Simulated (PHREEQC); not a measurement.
Part of a PHREEQC output (ion-association model, wateq4f.dat) (species under 1e-09 mol/kgw left out):

```
Initial solution 1.

-----------------------------Solution composition------------------------------

	Elements           Molality       Moles

	Al                5.800e-03   5.800e-03
	C(4)              9.480e-06   9.480e-06  Equilibrium with CO2(g)
	Cl                4.600e-02   4.600e-02
	Ni                3.000e-01   3.000e-01
	S(6)              3.087e-01   3.087e-01

----------------------------Description of solution----------------------------

                                       pH  =   1.996      Charge balance
                                       pe  =   4.000
                        Activity of water  =   0.991
                 Ionic strength (mol/kgw)  =   5.546e-01
                       Mass of water (kg)  =   1.000e+00
                 Total alkalinity (eq/kg)  =  -4.600e-02
                       Total CO2 (mol/kg)  =   9.480e-06
                       Temperature (°C)  =  25.00
                  Electrical balance (eq)  =  -1.264e-10
 Percent error, 100*(Cat-|An|)/(Cat+|An|)  =  -0.00
                               Iterations  =  12
                                  Total H  = 1.110584e+02
                                  Total O  = 5.674104e+01

----------------------------Distribution of species----------------------------

                                               Log       Log       Log    mole V
   Species          Molality    Activity  Molality  Activity     Gamma  cm³/mol

   H+              1.327e-02   1.010e-02    -1.877    -1.996    -0.119      0.00
   H2O             5.551e+01   9.914e-01     1.744    -0.004     0.000     18.07
Al            5.800e-03
   AlSO4+          3.208e-03   2.116e-03    -2.494    -2.675    -0.181     (0)
   Al(SO4)2-       2.229e-03   1.470e-03    -2.652    -2.833    -0.181     (0)
   Al+3            3.558e-04   3.045e-05    -3.449    -4.516    -1.068     (0)
   AlHSO4+2        6.440e-06   1.895e-06    -5.191    -5.722    -0.531     (0)
   AlOH+2          1.340e-07   2.969e-08    -6.873    -7.527    -0.655     (0)
C(4)          9.480e-06
   CO2             9.475e-06   1.077e-05    -5.023    -4.968     0.055     (0)
   NiHCO3+         3.629e-09   2.672e-09    -8.440    -8.573    -0.133     (0)
Cl            4.600e-02
   Cl-             4.180e-02   2.660e-02    -1.379    -1.575    -0.196     (0)
   NiCl+           3.736e-03   2.752e-03    -2.428    -2.560    -0.133     (0)
   NiCl2           2.339e-04   2.657e-04    -3.631    -3.576     0.055     (0)
Ni            3.000e-01
   NiSO4           1.553e-01   1.765e-01    -0.809    -0.753     0.055     (0)
   Ni+2            1.400e-01   4.119e-02    -0.854    -1.385    -0.531     (0)
   NiCl+           3.736e-03   2.752e-03    -2.428    -2.560    -0.133     (0)
   Ni(SO4)2-2      7.079e-04   2.083e-04    -3.150    -3.681    -0.531     (0)
   NiCl2           2.339e-04   2.657e-04    -3.631    -3.576     0.055     (0)
   NiHCO3+         3.629e-09   2.672e-09    -8.440    -8.573    -0.133     (0)
S(6)          3.087e-01
   NiSO4           1.553e-01   1.765e-01    -0.809    -0.753     0.055     (0)
   SO4-2           1.116e-01   2.198e-02    -0.952    -1.658    -0.706     (0)
   HSO4-           3.272e-02   2.158e-02    -1.485    -1.666    -0.181     (0)
   AlSO4+          3.208e-03   2.116e-03    -2.494    -2.675    -0.181     (0)
   Al(SO4)2-       2.229e-03   1.470e-03    -2.652    -2.833    -0.181     (0)
   Ni(SO4)2-2      7.079e-04   2.083e-04    -3.150    -3.681    -0.531     (0)
   AlHSO4+2        6.440e-06   1.895e-06    -5.191    -5.722    -0.531     (0)

------------------------------Saturation indices-------------------------------

  Phase               SI** log IAP   log K(298 K,   1 atm)

  Al(OH)3(a)       -9.34      1.46   10.80  Al(OH)3
  Basaluminite    -22.50      0.20   22.70  Al4(OH)10SO4
  Boehmite         -7.12      1.46    8.58  AlOOH
  Bunsenite        -9.85      2.60   12.45  NiO
  CO2(g)           -3.50     -4.97   -1.47  CO2
  Diaspore         -5.42      1.46    6.88  AlOOH
  Gibbsite         -6.65      1.46    8.11  Al(OH)3
  H2(g)           -11.99    -15.14   -3.15  H2
  H2O(g)           -1.51     -0.00    1.51  H2O
  Jurbanite        -0.95     -4.18   -3.23  AlOHSO4
  Morenosite       -0.71     -3.07   -2.36  NiSO4:7H2O
  Ni(OH)2          -8.20      2.60   10.80  Ni(OH)2
  Ni4(OH)6SO4     -27.25      4.75   32.00  Ni4(OH)6SO4
  O2(g)           -59.21    -62.10   -2.89  O2
  Retgersite       -1.03     -3.07   -2.04  NiSO4:6H2O

**For a gas, SI = log10(fugacity). Fugacity = pressure * phi / 1 atm.
  For ideal gases, phi = 1.
```

### Question
What share of the Cl does its main species hold, and what mean charge does dissolved Cl carry?

### Answer
Cl- holds 91 % of the Cl; over all its species the charge per Cl is -0.83.

Precipitation was switched off in this run. Rows of some solids may be left out of the saturation table. The pe isn't typed and stays at its default of 4, so the indices of metals, sulfur and redox gases mean little.
